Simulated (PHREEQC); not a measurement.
Consider water at 25 °C with 0.12 mol/kgw AlCl3. Closed to the air; pH follows from the charge balance.

Model: ion-association model, phreeqc.dat, run in PHREEQC.

Question: Give the saturation index SI = log(IAP/K) of Al(OH)3(a) (Al(OH)3), Gibbsite (Al(OH)3), before anything precipitates. Which could form?

Answer: Al(OH)3(a) -3.14; Gibbsite -0.45. All of them are undersaturated. (pH 3.23.)

The ionic strength is past about 0.7 mol/kgw, beyond the range of this activity model, so the values are rough.
